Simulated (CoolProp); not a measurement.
CHF3 (R23) at 293.15 K and 2.34 MPa is compressed adiabatically to 11.6 MPa with isentropic efficiency 0.6. Each further row changes one setting.

Model: reference Helmholtz-energy equation of state, Penoncello 2003, in CoolProp.

```csv
case,work (kJ/kg),final temperature (K),final density (kg/m³)
as stated,80.0,422.5,___
efficiency 1,___,___,___
efficiency 0.65,___,___,300
```

### Question
Complete the blanks.

### Answer

- as stated, final density (kg/m³): 293
- efficiency 1, work (kJ/kg): 48.0
- efficiency 1, final temperature (K): 398.1
- efficiency 1, final density (kg/m³): 340
- efficiency 0.65, work (kJ/kg): 73.8
- efficiency 0.65, final temperature (K): 417.6
